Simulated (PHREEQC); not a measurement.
PHREEQC input (Pitzer model, pitzer.dat):

```
SOLUTION 1
  temp 25
  units mmol/kgw
  pH 7 charge
  S(6) 8
  Fe 8
  Cl 9.99
  Ca 1.7
  Na 6.3
END
```

Output (species under 1e-10 mol/kgw left out):

```
Initial solution 1.

-----------------------------Solution composition------------------------------

	Elements           Molality       Moles

	Ca                1.700e-03   1.700e-03
	Cl                9.990e-03   9.990e-03
	Fe                8.000e-03   8.000e-03
	Na                6.300e-03   6.300e-03
	S(6)              8.000e-03   8.000e-03

----------------------------Description of solution----------------------------

                                       pH  =   3.724      Charge balance
                                       pe  =   4.000
    Specific Conductance (µS/cm,  25°C)  = 2817
                        Density (g/cm³)  =   0.99873
                               Volume (L)  =   1.00306
                        Activity of water  =   0.999
                 Ionic strength (mol/kgw)  =   4.356e-02
                       Mass of water (kg)  =   1.000e+00
                 Total alkalinity (eq/kg)  =  -2.900e-04
                       Temperature (°C)  =  25.00
                  Electrical balance (eq)  =  -1.187e-13
 Percent error, 100*(Cat-|An|)/(Cat+|An|)  =  -0.00
                               Iterations  =  14
                         Gamma iterations  =   3
                      Osmotic coefficient  =   0.83647
                         Density of water  =   0.99704
                                  Total H  = 1.110127e+02
                                  Total O  = 5.553822e+01

----------------------------Distribution of species----------------------------

                                                    MacInnes  MacInnes
                                MacInnes       Log       Log       Log    mole V
   Species          Molality    Activity  Molality  Activity     Gamma  cm³/mol

   H+              2.268e-04   1.886e-04    -3.644    -3.724    -0.080      0.00
   H2O             5.551e+01   9.995e-01     1.744    -0.000     0.000     18.07
Ca            1.700e-03
   Ca+2            1.700e-03   6.827e-04    -2.770    -3.166    -0.396    -17.65
Cl            9.990e-03
   Cl-             9.990e-03   8.232e-03    -2.000    -2.085    -0.084     18.24
Fe            8.000e-03
   Fe+2            8.000e-03   3.423e-03    -2.097    -2.466    -0.369    -21.67
Na            6.300e-03
   Na+             6.300e-03   5.285e-03    -2.201    -2.277    -0.076     -1.23
S(6)          8.000e-03
   SO4-2           7.937e-03   2.981e-03    -2.100    -2.526    -0.425     15.28
   HSO4-           6.319e-05   5.357e-05    -4.199    -4.271    -0.072     40.44

------------------------------Saturation indices-------------------------------

  Phase               SI** log IAP   log K(298 K,   1 atm)

  Glauberite       -7.42    -12.77   -5.35  Na2Ca(SO4)2
  Gypsum           -1.09     -5.69   -4.60  CaSO4:2H2O
  H2O(g)           -1.50     -0.00    1.50  H2O
  Halite           -5.94     -4.36    1.58  NaCl
  Mirabilite       -5.84     -7.08   -1.24  Na2SO4:10H2O
  Portlandite     -18.52    -23.71   -5.19  Ca(OH)2
  Thenardite       -6.78     -7.08   -0.30  Na2SO4

**For a gas, SI = log10(fugacity). Fugacity = pressure * phi / 1 atm.
  For ideal gases, phi = 1.
```

This is a speciation only: nothing precipitates in the calculation. Rows of some solids may be left out of the saturation table. The pe isn't typed and stays at its default of 4, so the indices of metals, sulfur and redox gases mean little.
